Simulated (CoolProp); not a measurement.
A single-stage vapour-compression cycle with the fluid: evaporating at 288.15 K (dew point), condensing at 349.15 K (bubble point), superheat 10 K, subcooling 5 K, compressor efficiency 0.6, no pressure losses. The same conditions are run with several fluids, on thermodynamics alone (safety and materials aside).

Values from CoolProp's reference Helmholtz-energy equation of state of each fluid (fluoroethane (R161): Wu 2012; R152A: Outcalt 1996; propyne: Polt 1992; R1234ze(E): Thol 2016; cyclopentane: Gedanitz 2015; n-butane: Bücker 2006). The equations of Platzer and Polt are older, rougher fits.

| fluid | cooling COP | pressure ratio | discharge temperature (K) | refrigerating effect (kJ/kg) | volumetric capacity (kJ/m³) |
|---|---|---|---|---|---|
| fluoroethane (R161) | 2.00 | 4.35 | … | 234 | 3580 |
| R152A | 2.09 | 4.90 | 397.3 | 196 | … |
| propyne | 2.22 | … | 405.4 | 353 | 2670 |
| R1234ze(E) | 1.93 | 5.06 | … | 102 | 1870 |
| cyclopentane | 2.41 | 8.05 | 394.0 | 319 | 256 |
| n-butane | … | 5.26 | 369.9 | 245 | 1070 |

Q: Some entries are withheld; supply them.

A: 
- fluoroethane (R161), discharge temperature (K): 400.5
- R152A, volumetric capacity (kJ/m³): 2540
- propyne, pressure ratio: 4.77
- R1234ze(E), discharge temperature (K): 372.2
- n-butane, cooling COP: 2.16
